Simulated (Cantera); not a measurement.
Charge: 1 mol SiO₂, 0.0059 mol C, 0.011 mol H₂.

Cantera equilibrium calculation (NASA polynomials, part measured and part estimated; ideal gas, pure solids and liquids). Candidate condensed phases: C, C₆H₆, C₇H₈, C₈H₁₈, H₂O, Si, SiC, SiO₂; 123 gas species. Mutual solubility and eutectic melting of coexisting phases are not modelled. The tables hold silica as quartz up to 1696 K and as liquid above; real silica turns to tridymite and cristobalite and melts near 1996 K. Kinetics and transport are ignored.

Problem. What condenses at these points (T in K, P in Pa): (2075, 10000); (1875, 1000000); (2375, 10000); (2475, 10); (2225, 10); (1875, 100000); (2125, 1)?

Solution. 
```tsv
T (K)	P in Pa	condensed phases	Si condensed (%)
2075	10000	SiO₂	99.4
1875	1000000	C + SiC + SiO₂	100.0
2375	10000	SiO₂	99.1
2475	10	gas only	0.0
2225	10	gas only	0.0
1875	100000	SiC + SiO₂	99.9
2125	1	gas only	0.0
```
